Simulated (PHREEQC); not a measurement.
Part of a PHREEQC output (ion-association model, phreeqc.dat) (species under 1e-09 mol/kgw left out):

```
Initial solution 1.

-----------------------------Solution composition------------------------------

	Elements           Molality       Moles

	Ca                3.610e-03   3.610e-03
	Cl                3.333e-02   3.333e-02  Charge balance
	Cu(2)             6.180e-04   6.180e-04
	F                 1.170e-04   1.170e-04
	Fe(3)             3.810e-04   3.810e-04
	K                 1.820e-03   1.820e-03
	Mg                1.280e-02   1.280e-02
	Na                6.540e-02   6.540e-02
	S(6)              4.910e-02   4.910e-02
	Zn                1.950e-05   1.950e-05

----------------------------Description of solution----------------------------

                                       pH  =   1.850
                                       pe  =  11.700
    Specific Conductance (µS/cm,   5°C)  = 8253
                        Density (g/cm³)  =   1.00692
                               Volume (L)  =   1.00110
                        Activity of water  =   0.997
                 Ionic strength (mol/kgw)  =   1.452e-01
                       Mass of water (kg)  =   1.000e+00
                 Total alkalinity (eq/kg)  =  -2.995e-02
                       Temperature (°C)  =   5.00
                  Electrical balance (eq)  =   8.642e-14
 Percent error, 100*(Cat-|An|)/(Cat+|An|)  =   0.00
                               Iterations  =   9
                                  Total H  = 1.110416e+02
                                  Total O  = 5.570262e+01

----------------------------Distribution of species----------------------------

                                               Log       Log       Log    mole V
   Species          Molality    Activity  Molality  Activity     Gamma  cm³/mol

   H+              1.734e-02   1.413e-02    -1.761    -1.850    -0.089      0.00
   H2O             5.551e+01   9.970e-01     1.744    -0.001     0.000     18.02
Ca            3.610e-03
   Ca+2            2.307e-03   8.357e-04    -2.637    -3.078    -0.441    -17.96
   CaSO4           1.186e-03   1.226e-03    -2.926    -2.912     0.015      6.45
   CaHSO4+         1.170e-04   8.985e-05    -3.932    -4.046    -0.115     (0)
Cl            3.333e-02
   Cl-             3.332e-02   2.485e-02    -1.477    -1.605    -0.127     17.25
   CuCl+           4.409e-06   3.300e-06    -5.356    -5.482    -0.126      8.17
   FeCl+2          3.147e-06   1.079e-06    -5.502    -5.967    -0.465     (0)
   FeCl2+          3.087e-07   2.362e-07    -6.510    -6.627    -0.116     (0)
   ZnCl+           1.270e-07   9.508e-08    -6.896    -7.022    -0.126    -41.58
   CuCl2           3.378e-08   3.492e-08    -7.471    -7.457     0.015     -1.33
   ZnCl2           2.195e-09   2.270e-09    -8.659    -8.644     0.015    156.63
Cu(2)         6.180e-04
   Cu+2            3.810e-04   1.409e-04    -3.419    -3.851    -0.432    -25.98
   CuSO4           2.325e-04   2.404e-04    -3.634    -3.619     0.015      9.62
   CuCl+           4.409e-06   3.300e-06    -5.356    -5.482    -0.126      8.17
   CuCl2           3.378e-08   3.492e-08    -7.471    -7.457     0.015     -1.33
   CuF+            1.203e-08   9.232e-09    -7.920    -8.035    -0.115     (0)
F             1.170e-04
   HF              6.363e-05   6.580e-05    -4.196    -4.182     0.015     11.23
   FeF+2           4.140e-05   1.419e-05    -4.383    -4.848    -0.465     (0)
   F-              5.929e-06   4.382e-06    -5.227    -5.358    -0.131     -1.66
   FeF2+           2.507e-06   1.919e-06    -5.601    -5.717    -0.116     (0)
   MgF+            8.538e-07   6.464e-07    -6.069    -6.190    -0.121    -10.51
   NaF             1.179e-07   1.219e-07    -6.928    -6.914     0.015      6.22
   CuF+            1.203e-08   9.232e-09    -7.920    -8.035    -0.115     (0)
   FeF3            1.198e-08   1.239e-08    -7.922    -7.907     0.015     (0)
   HF2-            1.170e-09   8.984e-10    -8.932    -9.047    -0.115     20.85
Fe(3)         3.810e-04
   FeSO4+          2.450e-04   1.874e-04    -3.611    -3.727    -0.116     (0)
   Fe(SO4)2-       4.760e-05   3.654e-05    -4.322    -4.437    -0.115     (0)
   FeF+2           4.140e-05   1.419e-05    -4.383    -4.848    -0.465     (0)
   FeHSO4+2        2.205e-05   7.659e-06    -4.657    -5.116    -0.459     (0)
   Fe+3            1.794e-05   2.836e-06    -4.746    -5.547    -0.801     (0)
   FeCl+2          3.147e-06   1.079e-06    -5.502    -5.967    -0.465     (0)
   FeF2+           2.507e-06   1.919e-06    -5.601    -5.717    -0.116     (0)
   FeOH+2          1.067e-06   3.658e-07    -5.972    -6.437    -0.465     (0)
   FeCl2+          3.087e-07   2.362e-07    -6.510    -6.627    -0.116     (0)
   FeF3            1.198e-08   1.239e-08    -7.922    -7.907     0.015     (0)
   Fe(OH)2+        4.916e-09   3.792e-09    -8.308    -8.421    -0.113     (0)
K             1.820e-03
   K+              1.741e-03   1.294e-03    -2.759    -2.888    -0.129      8.37
   KSO4-           7.854e-05   6.057e-05    -4.105    -4.218    -0.113     33.49
Mg            1.280e-02
   Mg+2            8.636e-03   3.292e-03    -2.064    -2.483    -0.419    -20.36
   MgSO4           4.163e-03   4.305e-03    -2.381    -2.366     0.015      4.78
   MgF+            8.538e-07   6.464e-07    -6.069    -6.190    -0.121    -10.51
Na            6.540e-02
   Na+             6.274e-02   4.835e-02    -1.202    -1.316    -0.113     -2.42
   NaSO4-          2.657e-03   2.049e-03    -2.576    -2.688    -0.113     16.83
   NaF             1.179e-07   1.219e-07    -6.928    -6.914     0.015      6.22
S(6)          4.910e-02
   SO4-2           2.864e-02   9.688e-03    -1.543    -2.014    -0.471     11.38
   HSO4-           1.165e-02   8.943e-03    -1.934    -2.049    -0.115     38.47
   MgSO4           4.163e-03   4.305e-03    -2.381    -2.366     0.015      4.78
   NaSO4-          2.657e-03   2.049e-03    -2.576    -2.688    -0.113     16.83
   CaSO4           1.186e-03   1.226e-03    -2.926    -2.912     0.015      6.45
   FeSO4+          2.450e-04   1.874e-04    -3.611    -3.727    -0.116     (0)
   CuSO4           2.325e-04   2.404e-04    -3.634    -3.619     0.015      9.62
   CaHSO4+         1.170e-04   8.985e-05    -3.932    -4.046    -0.115     (0)
   KSO4-           7.854e-05   6.057e-05    -4.105    -4.218    -0.113     33.49
   Fe(SO4)2-       4.760e-05   3.654e-05    -4.322    -4.437    -0.115     (0)
   FeHSO4+2        2.205e-05   7.659e-06    -4.657    -5.116    -0.459     (0)
   ZnSO4           6.813e-06   7.045e-06    -5.167    -5.152     0.015     26.19
   Zn(SO4)2-2      1.884e-06   6.543e-07    -5.725    -6.184    -0.459    -33.78
Zn            1.950e-05
   Zn+2            1.067e-05   3.659e-06    -4.972    -5.437    -0.465    -23.10
   ZnSO4           6.813e-06   7.045e-06    -5.167    -5.152     0.015     26.19
   Zn(SO4)2-2      1.884e-06   6.543e-07    -5.725    -6.184    -0.459    -33.78
   ZnCl+           1.270e-07   9.508e-08    -6.896    -7.022    -0.126    -41.58
   ZnCl2           2.195e-09   2.270e-09    -8.659    -8.644     0.015    156.63

------------------------------Saturation indices-------------------------------

  Phase               SI** log IAP   log K(278 K,   1 atm)

  Fe(OH)3(a)       -4.89     -0.00    4.89  Fe(OH)3
  Fluorite         -2.92    -13.79  -10.87  CaF2
  Goethite          0.24      0.00   -0.24  FeOOH
  Gypsum           -0.49     -5.09   -4.60  CaSO4:2H2O
  H2(g)           -27.12    -30.16   -3.03  H2
  H2O(g)           -2.06     -0.00    2.06  H2O
  Halite           -4.47     -2.92    1.55  NaCl
  Hematite          2.38      0.00   -2.38  Fe2O3
  Jarosite-K       -4.90    -12.47   -7.56  KFe3(SO4)2(OH)6
  O2(g)           -36.27    -38.99   -2.71  O2
  Sylvite          -5.29     -4.49    0.79  KCl
  Zn(OH)2(e)      -13.24     -1.74   11.50  Zn(OH)2

**For a gas, SI = log10(fugacity). Fugacity = pressure * phi / 1 atm.
  For ideal gases, phi = 1.
```

What share of the Na does its main species hold, and what mean charge does dissolved Na carry?

Na+ holds 96 % of the Na; over all its species the charge per Na is 0.92.

This is a speciation only: nothing precipitates in the calculation. The solution is supersaturated, for example in Hematite (slow to form), Goethite (slow to form), so a real one may precipitate; this is no full list. Away from 25 °C the constants follow the database's enthalpies or fits; those with neither stay at their 25 °C values. Fluoro complexes past AlF4- and FeF3 are missing from the database. Rows of some solids may be left out of the saturation table. Solids whose constants lack an enthalpy keep their 25 °C log K in the table.
